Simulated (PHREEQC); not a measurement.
LiOH is added in steps, without added water, to 1 kg of water holding 0.003 mol/kgw HF, 3.5e-05 mol/kgw ZnSO4 and 0.00011 mol/kgw MgCl2, at 58 °C. Oxygen is held at 0.21 atm. The system is closed to CO2. Solids allowed: Brucite, Zincite(c), Zn4(OH)6SO4, Zn5(OH)8Cl2, Epsomite, Goslarite, ZnF2. Others were left out.

Base run: PHREEQC, ion-association model, wateq4f.dat. Each further column changes one thing. The table gives pH.

```json
[
 {"LiOH added (mol)": "0", "base": "3.06", "diluted 2-fold with water": "3.24", "HF left out": "6.19", "HF from 0.003 to 0.0003 mol/kgw": "…", "no solid may form": "3.06"},
 {"LiOH added (mol)": "0.00046", "base": "3.20", "diluted 2-fold with water": "…", "HF left out": "9.56", "HF from 0.003 to 0.0003 mol/kgw": "…", "no solid may form": "3.20"},
 {"LiOH added (mol)": "0.00069", "base": "3.28", "diluted 2-fold with water": "3.64", "HF left out": "9.73", "HF from 0.003 to 0.0003 mol/kgw": "…", "no solid may form": "3.28"},
 {"LiOH added (mol)": "0.00115", "base": "3.44", "diluted 2-fold with water": "4.10", "HF left out": "10.01", "HF from 0.003 to 0.0003 mol/kgw": "9.84", "no solid may form": "3.44"},
 {"LiOH added (mol)": "0.00161", "base": "3.63", "diluted 2-fold with water": "8.92", "HF left out": "10.18", "HF from 0.003 to 0.0003 mol/kgw": "10.07", "no solid may form": "3.63"},
 {"LiOH added (mol)": "0.00184", "base": "3.74", "diluted 2-fold with water": "9.53", "HF left out": "10.25", "HF from 0.003 to 0.0003 mol/kgw": "10.16", "no solid may form": "3.74"},
 {"LiOH added (mol)": "0.0023", "base": "4.03", "diluted 2-fold with water": "…", "HF left out": "10.36", "HF from 0.003 to 0.0003 mol/kgw": "10.29", "no solid may form": "4.03"},
 {"LiOH added (mol)": "0.00276", "base": "4.55", "diluted 2-fold with water": "10.11", "HF left out": "10.45", "HF from 0.003 to 0.0003 mol/kgw": "10.39", "no solid may form": "4.55"},
 {"LiOH added (mol)": "0.00299", "base": "5.94", "diluted 2-fold with water": "10.18", "HF left out": "10.48", "HF from 0.003 to 0.0003 mol/kgw": "10.43", "no solid may form": "5.94"},
 {"LiOH added (mol)": "0.00345", "base": "9.58", "diluted 2-fold with water": "10.31", "HF left out": "10.55", "HF from 0.003 to 0.0003 mol/kgw": "10.51", "no solid may form": "9.62"},
 {"LiOH added (mol)": "0.00391", "base": "9.87", "diluted 2-fold with water": "10.40", "HF left out": "10.61", "HF from 0.003 to 0.0003 mol/kgw": "10.57", "no solid may form": "9.96"},
 {"LiOH added (mol)": "0.00414", "base": "9.99", "diluted 2-fold with water": "10.44", "HF left out": "10.63", "HF from 0.003 to 0.0003 mol/kgw": "10.60", "no solid may form": "10.06"},
 {"LiOH added (mol)": "0.0046", "base": "10.17", "diluted 2-fold with water": "10.52", "HF left out": "10.68", "HF from 0.003 to 0.0003 mol/kgw": "10.65", "no solid may form": "10.22"}
]
```

Question: Some entries are withheld; supply them.

Answer: 
- 0, HF from 0.003 to 0.0003 mol/kgw: 3.72
- 0.00046, diluted 2-fold with water: 3.49
- 0.00046, HF from 0.003 to 0.0003 mol/kgw: 8.99
- 0.00069, HF from 0.003 to 0.0003 mol/kgw: 9.51
- 0.0023, diluted 2-fold with water: 9.90

At this temperature some constants are extrapolated from 25 °C, and those without enthalpy data are left unchanged. In at least one series the solution becomes supersaturated in solids that the run did not let form, among them Brucite, Zincite(c). Solids allowed in the column 'HF left out': Brucite, Zincite(c), Zn4(OH)6SO4, Zn5(OH)8Cl2, Epsomite, Goslarite.
